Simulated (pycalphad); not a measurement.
An equivalent pycalphad script:

```python
from pycalphad import Database, equilibrium, calculate, variables as v
import numpy as np
db = Database('COST507.tdb')
comps = ['MN', 'SI', 'VA']
phases = ['BCC_A2', 'CBCC_A12', 'CUB_A13', 'DIAMOND_A4', 'FCC_A1', 'LIQUID', 'MN11SI19', 'MN3SI', 'MN5SI3', 'MN6SI', 'MN9SI2', 'MNSI']
eq = equilibrium(db, comps, phases, {v.X('SI'): 0.835, v.T: np.arange(2350, 499, -100), v.P: 101325, v.N: 1}, output=['HM', 'SM'])
```

Computed with pycalphad from the COST 507 light-alloy database (1999), at 1 atm. No gas phase is included, though pure Mn would boil below 2350 K. These are 1990s assessments: newer ones move some temperatures and phases. Amounts are mole fractions of atoms. Kinetics are ignored, which matters at the lower temperatures.

Results at three of the temperatures:

```
T = 2150.00 K, P = 101325 Pa, N = 1 mol of atoms
G = -135937 J/mol, H = 84095 J/mol, S = 102.34 J/(mol K)  (SER reference)
chemical potentials (J/mol): Mn -235574, Si -116248
phase             fraction      x(Mn)      x(Si)
LIQUID              1.0000     0.1650     0.8350
```

```
T = 1450.00 K, P = 101325 Pa, N = 1 mol of atoms
G = -69666 J/mol, H = 39430 J/mol, S = 75.24 J/(mol K)  (SER reference)
chemical potentials (J/mol): Mn -148593, Si -54069
phase             fraction      x(Mn)      x(Si)
LIQUID              0.5399     0.3056     0.6944
DIAMOND_A4          0.4601       none     1.0000
```

```
T = 1150.00 K, P = 101325 Pa, N = 1 mol of atoms
G = -51776 J/mol, H = 11355 J/mol, S = 54.90 J/(mol K)  (SER reference)
chemical potentials (J/mol): Mn -122679, Si -37765
phase             fraction      x(Mn)      x(Si)
DIAMOND_A4          0.5500       none     1.0000
MN11SI19            0.4500     0.3667     0.6333
```

Changes of the phase set, refined by bisection:

| T (K) | phases above | phases below |
|---|---|---|
| 1592.4 | liquid | diamond (Si) + liquid |
| 1417.1 | diamond (Si) + liquid | diamond (Si) + MN11SI19 |

Database names, with the compositions (at.%) that they take in these runs: MN11SI19: Si 63 Mn 37. DIAMOND_A4 is diamond (Si). An entry "none" or "no" means that the model of the phase leaves that element out.
